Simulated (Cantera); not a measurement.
Input (Python, Cantera) and output of one run.

```python
import numpy as np
import cantera as ct

gas_names = [...]  # 93 gases of nasa_gas.yaml made of C, H, N, Ti
cond_names = """
    C(gr) C6H6(L) C7H8(L) C8H18(L),n-octa Ti(a) Ti(b) Ti(L) TiC(s) TiC(L) TiN(s) TiN(L)
""".split()


# ... load() reads the species with a 1 bar reference pressure and builds the phases ...
atoms = {
    'Ti(NMe2)4': {'Ti': 1, 'C': 8, 'H': 24, 'N': 4},
    'H2': {'H': 2},
    'N2': {'N': 2},
}
top_T = {'C(gr)': 4500}  # K; cautious upper limits of use, not melting points


# ... equilibrate(T, P, feed) seeds the gas with the atoms and calls Mixture.equilibrate('TP', solver="vcs", rtol=1e-11, max_steps=5000) ...
results = []
feed = {'Ti(NMe2)4': 1, 'H2': 130, 'N2': 7.4}  # mol
P = 133.322  # Pa
for T in [1023, 1123, 1223, 1323, 1423, 1523, 1623, 1723, 1823, 1923]:
    mix = equilibrate(T, P, feed)
    results.append((T, P, feed, dict(zip(mix.species_names, mix.species_moles))))

top = {s: max(r[3][s] / sum(r[3][g] for g in gas_names) for r in results) for s in gas_names}
cols = sorted((s for s in top if top[s] > 1e-06), key=lambda s: -top[s])[:8]
seen = [c for c in cond_names if any(r[3].get(c, 0) > 1e-12 for r in results)]
print("log10 of partial pressures in bar; condensed amounts in mol")
print(f"{'T/K':>10s}" + "".join(f"{s[:9]:>10s}" for s in cols + seen))
for T, P, feed, n in results:
    ng = sum(n[g] for g in gas_names)
    print(f"{T:10.4g}" + "".join(f"{np.log10(max(n[s] / ng * P / 1e5, 1e-99)):10.3f}" for s in cols)
          + "".join(f"{n.get(c, 0):10.4g}" for c in seen))
```

Result:

```
log10 of partial pressures in bar; condensed amounts in mol
       T/K        H2        N2         H       HCN C2H2,acet       HNC       CH4        CN     C(gr)    TiC(s)    TiN(s)
      1023    -2.902    -4.104    -9.834    -8.631   -11.580   -11.391    -6.928   -19.211     7.986         0         1
      1123    -2.902    -4.104    -8.821    -8.027   -10.559   -10.510    -7.335   -17.214     7.994         0         1
      1223    -2.902    -4.104    -7.973    -7.522    -9.707    -9.774    -7.678   -15.546     7.994         0         1
      1323    -2.903    -4.082    -7.251    -7.084    -8.986    -9.140    -7.974   -14.120     6.989         1         0
      1423    -2.903    -4.083    -6.629    -6.717    -8.367    -8.605    -8.225   -12.906     6.976         1         0
      1523    -2.903    -4.083    -6.088    -6.400    -7.831    -8.140    -8.444   -11.853      6.95         1         0
      1623    -2.904    -4.085    -5.612    -6.122    -7.362    -7.735    -8.637   -10.931     6.902         1         0
      1723    -2.905    -4.087    -5.192    -5.878    -6.949    -7.378    -8.808   -10.118     6.819         1         0
      1823    -2.909    -4.091    -4.818    -5.663    -6.584    -7.062    -8.964    -9.396     6.682         1         0
      1923    -2.915    -4.097    -4.483    -5.474    -6.260    -6.783    -9.109    -8.751     6.469         1         0
```

These are equilibrium values from Cantera (NASA tables, ideal gas, pure condensed phases), not measurements of a reactor. The feed counts by its element totals alone. TiN, TiC: taken at fixed stoichiometry. Condensed phases not in the tables: solid solutions among these carbides, nitrides and lower oxides.
